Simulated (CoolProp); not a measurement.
The fluid at 298.15 K and 4.23 MPa flows at 0.64 m/s in a round tube of 12.7 mm bore and 1.5 µm roughness, fully developed (64/Re and Nu = 3.66 if laminar; Colebrook and Gnielinski if turbulent). The same conditions are run with several fluids, on thermodynamics alone (safety and materials aside).

The numbers come from the reference Helmholtz-energy equation of state of each fluid (R407C: Lemmon 2003; n-dodecane: Lemmon 2004; water: Wagner 2002; R404A: Lemmon 2003; R152A: Outcalt 1996) in CoolProp. Blends and air are pseudo-pure fits.

```tsv
fluid	Reynolds number	Darcy friction factor	pressure drop (Pa/m)	heat-transfer coefficient (W/(m² K))	mass flow (kg/h)
R407C	58400	(withheld)	386	1720	338
n-dodecane	4250	0.0393	(withheld)	543	219
water	9130	0.0318	513	3290	292
R404A	63300	(withheld)	352	1530	314
R152A	43300	0.0220	323	1630	266
```

**Question.** Complete the blanks.

**Answer.** 
- R407C, Darcy friction factor: 0.0206
- n-dodecane, pressure drop (Pa/m): 475
- R404A, Darcy friction factor: 0.0203

Transport values come from each fluid's own correlations; those of R152A are estimates that may be off by 10 % or more.
